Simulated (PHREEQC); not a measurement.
PHREEQC input (ion-association model, wateq4f.dat):

```
SOLUTION 1
  temp 69
  units mol/kgw
  pH 7 charge
  S(6) 0.41287
  Li 0.0028
  Fe(3) 0.00098
END
```

Output (species under 1e-08 mol/kgw left out):

```
Initial solution 1.

-----------------------------Solution composition------------------------------

	Elements           Molality       Moles

	Fe(3)             9.800e-04   9.800e-04
	Li                2.800e-03   2.800e-03
	S(6)              4.129e-01   4.129e-01

----------------------------Description of solution----------------------------

                                       pH  =   0.498      Charge balance
                                       pe  =   4.000
                        Activity of water  =   0.986
                 Ionic strength (mol/kgw)  =   4.418e-01
                       Mass of water (kg)  =   1.000e+00
                 Total alkalinity (eq/kg)  =  -8.220e-01
                       Temperature (°C)  =  69.00
                  Electrical balance (eq)  =   1.388e-17
 Percent error, 100*(Cat-|An|)/(Cat+|An|)  =   0.00
                               Iterations  =  16
                                  Total H  = 1.118324e+02
                                  Total O  = 5.715770e+01

----------------------------Distribution of species----------------------------

                                               Log       Log       Log    mole V
   Species          Molality    Activity  Molality  Activity     Gamma  cm³/mol

   H+              4.220e-01   3.180e-01    -0.375    -0.498    -0.123      0.00
   H2O             5.551e+01   9.858e-01     1.744    -0.006     0.000     18.42
Fe(3)         9.800e-04
   FeHSO4+2        6.924e-04   1.763e-04    -3.160    -3.754    -0.594     (0)
   FeSO4+          2.406e-04   1.609e-04    -3.619    -3.794    -0.175     (0)
   Fe+3            2.872e-05   2.247e-06    -4.542    -5.648    -1.106     (0)
   Fe(SO4)2-       1.608e-05   1.142e-05    -4.794    -4.942    -0.149     (0)
   FeOH+2          2.151e-06   4.299e-07    -5.667    -6.367    -0.699     (0)
Li            2.800e-03
   Li+             2.765e-03   1.921e-03    -2.558    -2.716    -0.158     (0)
   LiSO4-          3.504e-05   2.343e-05    -4.455    -4.630    -0.175     (0)
S(6)          4.129e-01
   HSO4-           3.973e-01   2.598e-01    -0.401    -0.585    -0.185     (0)
   SO4-2           1.456e-02   2.794e-03    -1.837    -2.554    -0.717     (0)
   FeHSO4+2        6.924e-04   1.763e-04    -3.160    -3.754    -0.594     (0)
   FeSO4+          2.406e-04   1.609e-04    -3.619    -3.794    -0.175     (0)
   LiSO4-          3.504e-05   2.343e-05    -4.455    -4.630    -0.175     (0)
   Fe(SO4)2-       1.608e-05   1.142e-05    -4.794    -4.942    -0.149     (0)

------------------------------Saturation indices-------------------------------

  Phase               SI** log IAP   log K(342 K,   1 atm)

  Fe(OH)3(a)       -9.07     -4.17    4.89  Fe(OH)3
  Goethite         -1.80     -4.17   -2.36  FeOOH
  H2(g)            -9.00    -12.31   -3.32  H2
  H2O(g)           -0.52     -0.01    0.52  H2O
  Hematite         -1.41     -8.33   -6.92  Fe2O3
  JarositeH        -9.02    -19.61  -10.59  (H3O)Fe3(SO4)2(OH)6
  Maghemite       -14.72     -8.33    6.39  Fe2O3
  O2(g)           -52.31    -55.40   -3.09  O2

**For a gas, SI = log10(fugacity). Fugacity = pressure * phi / 1 atm.
  For ideal gases, phi = 1.
```

This is a speciation only: nothing precipitates in the calculation. Complexes and solids missing from the database can't appear. At this temperature some constants are extrapolated from 25 °C, and those without enthalpy data are left unchanged. Rows of some solids may be left out of the saturation table. The pe isn't typed and stays at its default of 4, so the indices of metals, sulfur and redox gases mean little. Solids whose constants lack an enthalpy keep their 25 °C log K in the table.
